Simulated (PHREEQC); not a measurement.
Consider water at 25 °C with 1.3 mol/kgw MgCl2, 0.05 mol/kgw SrCl2 and 0.001 mol/kgw H4SiO4. Closed to the air; pH follows from the charge balance.

The numbers come from PHREEQC with the Pitzer model, pitzer.dat.

### Question
Give the saturation index SI = log(IAP/K) of SiO2(a) (SiO2), Bischofite (MgCl2:6H2O), before anything precipitates. Which could form?

### Answer
SiO2(a) +0.01; Bischofite -4.35. Supersaturated: SiO2(a). (pH 5.53.)

In brines, pH and single-ion activities rest on the MacInnes convention.
